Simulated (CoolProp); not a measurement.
CHF3 (R23) at 305.29 K and 0.755 MPa is compressed adiabatically to 1.77 MPa with isentropic efficiency 0.75. Each further row changes one setting.

Computed with CoolProp (reference Helmholtz-energy equation of state, Penoncello 2003).

```tsv
case	work (kJ/kg)	final temperature (K)	final density (kg/m³)
as stated	(withheld)	363.5	(withheld)
efficiency 1	31.0	351.9	(withheld)
efficiency 0.65	47.7	(withheld)	42.9
```

### Question
What belongs in the gaps?

### Answer

- as stated, work (kJ/kg): 41.4
- as stated, final density (kg/m³): 44.0
- efficiency 1, final density (kg/m³): 45.9
- efficiency 0.65, final temperature (K): 370.6
